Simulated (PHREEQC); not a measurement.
0.39 g of hydrous ferric oxide (600 m²/g; 0.2 weak and 0.005 strong sites per Fe, Dzombak-Morel constants, diffuse double layer) in 1 kg of water with 0.05 mol/kgw of an inert sodium salt and 0.00097 mol/kgw CdCl2, 9.8e-05 mol/kgw MnCl2 and 4.6e-06 mol/kgw CaCl2, at 25 °C; the pH is set by adding NaOH or the inert anion's acid. No oxygen is let in. The system is closed to CO2. No solid was allowed to form.

Equilibrium calculation in PHREEQC: ion-association model, wateq4f.dat.

```
pH    Cd sorbed (%)  Mn sorbed (%)  Ca sorbed (%)  surface charge σ (C/m²)
----  -------------  -------------  -------------  -----------------------
4               0.0            0.0            0.0                    0.297
4.38            0.1            0.0            0.0                    0.256
4.75            0.2            0.0            0.0                    0.212
5.12            0.8            0.1            0.0                    0.171
5.5             1.6            0.3            0.0                    0.134
5.88            2.4            0.4            0.0                    0.102
6.25            3.7            0.8            0.0                    0.077
6.62            7.8            2.1            0.0                    0.060
7              16.6            5.2            0.0                    0.051
7.38           27.2            9.6            0.0                    0.049
7.75           36.2           14.1            0.1                    0.047
8.12           42.6           17.7            0.1                    0.047
8.5            46.3           20.3            0.1                    0.046
8.88           48.1           21.9            0.1                    0.045
9.25           48.7           23.3            0.1                    0.044
9.62           48.7           25.5            0.2                    0.043
10             47.9           30.2            0.2                    0.039
```

Along this series the solution becomes supersaturated in solids that the run did not let form, among them Pyrochroite, Cd(OH)2.
